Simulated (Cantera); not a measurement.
Equilibrium for silicon carbide growth: Si(CH3)4 + H2

A closed system holds: 1 mol Si(CH3)4, a varied amount of H2, equilibrated at 1.33 mbar.

Equilibrium computed with Cantera from the NASA thermochemical tables; the gas is ideal and each condensed phase is pure. Candidate condensed phases: C, C6H6, C7H8, C8H18, Si, SiC; 87 gas species. Kinetics and transport are ignored.

Question: Map the stable condensed phases over T = 627, 727, 827, 927, 1027, 1127, 1227, 1327, 1427, 1527, 1627, 1727, 1827, 1927 °C and n(H2) in mol = 2.5, 6.7, 17, 46, 120, 310, 820.

Answer: 
```
T in °C \ n(H2) in mol
         2.5 6.7  17  46 120 310 820
   1927    A   A   A   B   B   B   C
   1827    A   A   A   A   B   B   B
   1727    A   A   A   A   A   A   B
   1627    A   A   A   A   A   A   A
   1527    A   A   A   A   A   A   A
   1427    A   A   A   A   A   A   A
   1327    A   A   A   A   A   A   A
   1227    A   A   A   A   A   A   A
   1127    A   A   A   A   A   A   A
   1027    A   A   A   A   A   A   A
    927    A   A   A   A   A   A   A
    827    A   A   A   A   A   A   A
    727    A   A   A   A   A   A   A
    627    A   A   A   A   A   A   A
```
A: C + SiC; B: C; C: gas only.
